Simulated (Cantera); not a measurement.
Standard-state values (1 bar) from the NASA 1993 polynomials, evaluated with Cantera. Values are per mole of reaction as written; species without (g) are pure solids or liquids, kept so even where they would boil at 1 bar.

H₂O₂(g) + Zr → H₂(g) + ZrO₂(g), with ΔH° = -149.9 kJ and ΔS° = 131.1 J/K at 300 K.

### Question
How far is the shortcut ΔG° ≈ ΔH°(300 K) − T·ΔS°(300 K) from the full temperature-dependent value at 825, 975, 1125, 1275, 1425, 1575, 1725, 1875, 2025, 2175, 2325 K?

### Answer
```json
[
 {"T (K)": "825", "shortcut (kJ)": "-258.0", "full (kJ)": "-259.6", "difference (kJ)": "1.6", "difference in log10 K": "-0.10", "condensed phases": "Zr(α)"},
 {"T (K)": "975", "shortcut (kJ)": "-277.7", "full (kJ)": "-279.8", "difference (kJ)": "2.1", "difference in log10 K": "-0.11", "condensed phases": "Zr(α)"},
 {"T (K)": "1125", "shortcut (kJ)": "-297.3", "full (kJ)": "-299.8", "difference (kJ)": "2.4", "difference in log10 K": "-0.11", "condensed phases": "Zr(α)"},
 {"T (K)": "1275", "shortcut (kJ)": "-317.0", "full (kJ)": "-319.1", "difference (kJ)": "2.1", "difference in log10 K": "-0.09", "condensed phases": "Zr(β)"},
 {"T (K)": "1425", "shortcut (kJ)": "-336.6", "full (kJ)": "-338.3", "difference (kJ)": "1.7", "difference in log10 K": "-0.06", "condensed phases": "Zr(β)"},
 {"T (K)": "1575", "shortcut (kJ)": "-356.3", "full (kJ)": "-357.4", "difference (kJ)": "1.1", "difference in log10 K": "-0.04", "condensed phases": "Zr(β)"},
 {"T (K)": "1725", "shortcut (kJ)": "-376.0", "full (kJ)": "-376.3", "difference (kJ)": "0.3", "difference in log10 K": "-0.01", "condensed phases": "Zr(β)"},
 {"T (K)": "1875", "shortcut (kJ)": "-395.6", "full (kJ)": "-395.0", "difference (kJ)": "-0.6", "difference in log10 K": "0.02", "condensed phases": "Zr(β)"},
 {"T (K)": "2025", "shortcut (kJ)": "-415.3", "full (kJ)": "-413.6", "difference (kJ)": "-1.7", "difference in log10 K": "0.04", "condensed phases": "Zr(β)"},
 {"T (K)": "2175", "shortcut (kJ)": "-435.0", "full (kJ)": "-431.5", "difference (kJ)": "-3.5", "difference in log10 K": "0.08", "condensed phases": "Zr(l)"},
 {"T (K)": "2325", "shortcut (kJ)": "-454.6", "full (kJ)": "-448.1", "difference (kJ)": "-6.5", "difference in log10 K": "0.15", "condensed phases": "Zr(l)"}
]
```
The shortcut ignores heat capacities and the phase changes listed.
